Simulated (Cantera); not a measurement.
Input: 1 mol Si3N4, 0.079 mol CO2, a varied amount of H2, 0.1 mol H2O, at 46.0 mbar.

Method: chemical equilibrium by Gibbs-energy minimisation in Cantera with the NASA 1993 tables (ideal gas, pure condensed phases). Candidate condensed phases: C, C6H6, C7H8, C8H18, H2O, Si, SiC, SiO2, Si2N2O, Si3N4; 151 gas species. Mutual solubility and eutectic melting of coexisting phases are not modelled. Kinetics and transport are ignored.

What condenses at these points (T in K, n(H2) in mol): (1798, 13); (1873, 30); (1848, 9.6); (1948, 30); (1798, 7.2); (1948, 13)?


```json
[
 {"T (K)": "1798", "n(H2) in mol": "13", "condensed phases": "Si + SiC + Si2N2O", "Si condensed (%)": "94.8"},
 {"T (K)": "1873", "n(H2) in mol": "30", "condensed phases": "Si + SiC", "Si condensed (%)": "92.3"},
 {"T (K)": "1848", "n(H2) in mol": "9.6", "condensed phases": "Si + SiC", "Si condensed (%)": "92.4"},
 {"T (K)": "1948", "n(H2) in mol": "30", "condensed phases": "Si + SiC", "Si condensed (%)": "92.3"},
 {"T (K)": "1798", "n(H2) in mol": "7.2", "condensed phases": "Si + SiC + Si2N2O + Si3N4", "Si condensed (%)": "97.9"},
 {"T (K)": "1948", "n(H2) in mol": "13", "condensed phases": "Si + SiC", "Si condensed (%)": "92.7"}
]
```
